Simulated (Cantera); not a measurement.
What does this Cantera script print?

```python
import numpy as np
import cantera as ct

gas = ct.Solution("gri30.yaml")
gas.TPX = 1400, 24000, {'CH4': 1, 'CO2': 0.95, 'N2': 0.059}
reactor = ct.IdealGasConstPressureReactor(gas, energy="off", clone=False)
net = ct.ReactorNet([reactor])
net.rtol, net.atol = 1e-08, 1e-18
show = ['CH4', 'CO2', 'CH2CO', 'H2O', 'CH3']
times = np.geomspace(1e-06, 20, 11)

steps = ct.SolutionArray(gas, extra=["t"])
rows = []
print(f"{'t/s':>10s}{'T/K':>9s}{'P/Pa':>11s}" + "".join(f"{s:>11s}" for s in show))
for t in times:
    while net.time < t:
        t_next = net.step()
        steps.append(gas.state, t=t_next)
    rows.append([np.interp(t, steps.t, y) for y in (steps.T, steps.P, *steps(*show).X.T)])
    print(f"{t:10.3e}{rows[-1][0]:9.1f}{rows[-1][1]:11.4g}" + "".join(f"{x:11.3e}" for x in rows[-1][2:]))
rate = np.gradient(steps.T, steps.t)
print("integrator steps:", len(steps.t))
if steps.T.max() > steps.T[0] + 200:
    print(f"time of steepest temperature rise: {steps.t[rate.argmax()]:.4e} s")
gas.TPX = 1400, 24000, {'CH4': 1, 'CO2': 0.95, 'N2': 0.059}
gas.equilibrate("TP")
print(f"equilibrium (TP): T = {gas.T:.1f} K  " + "  ".join(f"{s} {gas[s].X[0]:.3e}" for s in show))
```

It prints:

```
       t/s      T/K       P/Pa        CH4        CO2      CH2CO        H2O        CH3
 1.000e-06   1400.0    2.4e+04  4.978e-01  4.729e-01  4.439e-25  2.490e-11  1.375e-08
 5.372e-06   1400.0    2.4e+04  4.978e-01  4.729e-01  1.683e-22  3.352e-10  9.176e-08
 2.885e-05   1400.0    2.4e+04  4.978e-01  4.729e-01  3.153e-20  2.077e-09  5.157e-07
 1.550e-04   1400.0    2.4e+04  4.978e-01  4.729e-01  5.079e-18  1.144e-08  2.790e-06
 8.326e-04   1400.0    2.4e+04  4.977e-01  4.729e-01  7.893e-16  6.237e-08  1.454e-05
 4.472e-03   1400.0    2.4e+04  4.977e-01  4.729e-01  1.027e-13  3.864e-07  4.590e-05
 2.402e-02   1400.0    2.4e+04  4.972e-01  4.728e-01  7.678e-12  3.011e-06  7.160e-05
 1.290e-01   1400.0    2.4e+04  4.932e-01  4.721e-01  9.400e-10  5.255e-05  1.162e-04
 6.931e-01   1400.0    2.4e+04  4.657e-01  4.625e-01  1.235e-07  1.707e-03  1.102e-04
 3.723e+00   1400.0    2.4e+04  3.632e-01  3.996e-01  3.194e-06  3.116e-02  7.763e-05
 2.000e+01   1400.0    2.4e+04  1.446e-01  1.743e-01  2.469e-05  1.775e-01  3.979e-05
integrator steps: 1300
equilibrium (TP): T = 1400.0 K  CH4 7.983e-03  CO2 2.943e-06  CH2CO 6.266e-08  H2O 6.480e-06  CH3 2.279e-06
```

Computed with Cantera and GRI-Mech 3.0 (53 species, 325 reactions).
